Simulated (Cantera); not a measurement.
Reactions in the system N-Nb-O

Source: NASA polynomial tables (part measured, part estimated), evaluated in Cantera. Values are per mole of reaction as written; species without (g) are pure solids or liquids, kept so even where they would boil at 1 bar. NbO: taken at fixed stoichiometry.

N₂(g) + 4 NbO₂ = 2 NO₂(g) + 4 NbO

| T (K) | ΔH° (kJ) | ΔS° (J/K) | ΔG° (kJ) | log10 K |
|---|---|---|---|---|
| 575 | 1561.5 | 236.2 | 1425.7 | -129.51 |
| 675 | 1558.1 | 230.7 | 1402.4 | -108.52 |
| 775 | 1553.9 | 224.9 | 1379.6 | -92.98 |
| 875 | 1548.5 | 218.4 | 1357.4 | -81.03 |
| 975 | 1542.0 | 211.3 | 1335.9 | -71.57 |
| 1075 | 1534.7 | 204.2 | 1315.2 | -63.90 |
| 1175 | 1512.5 | 184.1 | 1296.2 | -57.62 |
